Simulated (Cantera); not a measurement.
Cantera with NASA thermochemical tables; ideal gases at 1 bar, condensed phases pure. Values are per mole of reaction as written; species without (g) are pure solids or liquids, kept so even where they would boil at 1 bar.

3 OH(g) + Cr₂N ⇌ NH₃(g) + 2 Cr + O₃(g), with ΔH° = 103.3 kJ and ΔS° = -137.3 J/K at 300 K.

Task: How far is the shortcut ΔG° ≈ ΔH°(300 K) − T·ΔS°(300 K) from the full temperature-dependent value at 475, 525, 575, 625, 675, 725, 775, 825, 875, 925, 975 K?

Result: 
```
T (K)  shortcut (kJ)  full (kJ)  difference (kJ)  difference in log10 K
-----  -------------  ---------  ---------------  ---------------------
475            168.5      169.9             -1.4                   0.15
525            175.4      177.5             -2.1                   0.21
575            182.3      185.2             -2.9                   0.27
625            189.1      193.0             -3.9                   0.32
675            196.0      200.8             -4.8                   0.38
725            202.9      208.7             -5.9                   0.42
775            209.7      216.7             -7.0                   0.47
825            216.6      224.7             -8.1                   0.51
875            223.5      232.7             -9.2                   0.55
925            230.3      240.7            -10.4                   0.59
975            237.2      248.8            -11.6                   0.62
```
The shortcut ignores the heat-capacity change of the reaction.
